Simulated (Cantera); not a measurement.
## Stirred combustor or abatement burner

A perfectly stirred reactor is fed with C2H4 : O2 : N2 = 1 : 5.26 : 19.8 (molar parts), equivalence ratio 0.57, at 1.18 atm; it is adiabatic with a 700 K inlet, and is followed from long to short residence time, starting on the burning branch (τ in s: 0.11, 0.04, 0.015, 0.0055, 0.002, 0.00075, 0.00028, 0.0001, 3.8e-05, 1.4e-05, 5.2e-06).

Model: GRI-Mech 3.0 (53 species, 325 reactions), integrated in Cantera. GRI-Mech 3.0 was tuned for natural gas; its chemistry of ethylene as a main component is partial and can be far from experiment.

| τ (s) | T (K) | x C2H4 | x O2 | x C2H2 | x C2H6 | x NO | x N2O | x H2O2 |
|---|---|---|---|---|---|---|---|---|
| 0.11 | 2054 | 1.73e-6 | 0.0861 | 8.72e-7 | <1e-12 | 0.000518 | 4.38e-7 | 5.87e-8 |
| 0.040 | 2047 | 3.66e-6 | 0.0863 | 1.52e-6 | <1e-12 | 0.000294 | 5.40e-7 | 6.69e-8 |
| 0.015 | 2033 | 6.91e-6 | 0.0864 | 2.22e-6 | 2.05e-12 | 0.000181 | 6.42e-7 | 8.45e-8 |
| 0.0055 | 2007 | 1.26e-5 | 0.0867 | 3.06e-6 | 7.10e-12 | 0.000109 | 6.66e-7 | 1.17e-7 |
| 0.0020 | 1967 | 2.33e-5 | 0.0874 | 4.29e-6 | 2.47e-11 | 6.21e-5 | 6.01e-7 | 1.68e-7 |
| 0.00075 | 1910 | 4.45e-5 | 0.0885 | 6.33e-6 | 9.38e-11 | 3.70e-5 | 5.07e-7 | 2.47e-7 |
| 0.00028 | 1834 | 9.43e-5 | 0.0908 | 1.06e-5 | 4.66e-10 | 2.30e-5 | 4.16e-7 | 3.73e-7 |
| 0.00010 | 1732 | 0.000255 | 0.0960 | 2.32e-5 | 4.17e-9 | 1.19e-5 | 3.24e-7 | 6.10e-7 |
| 3.8e-5 | 1593 | 0.00113 | 0.109 | 9.52e-5 | 1.34e-7 | 3.10e-6 | 1.71e-7 | 1.21e-6 |
| 1.4e-5 | 700 | 0.0384 | 0.202 | <1e-12 | <1e-12 | <1e-12 | <1e-12 | <1e-12 |
| 5.2e-6 | 700 | 0.0384 | 0.202 | <1e-12 | <1e-12 | <1e-12 | <1e-12 | <1e-12 |
x: mole fraction; the columns are a selection and need not sum to one.
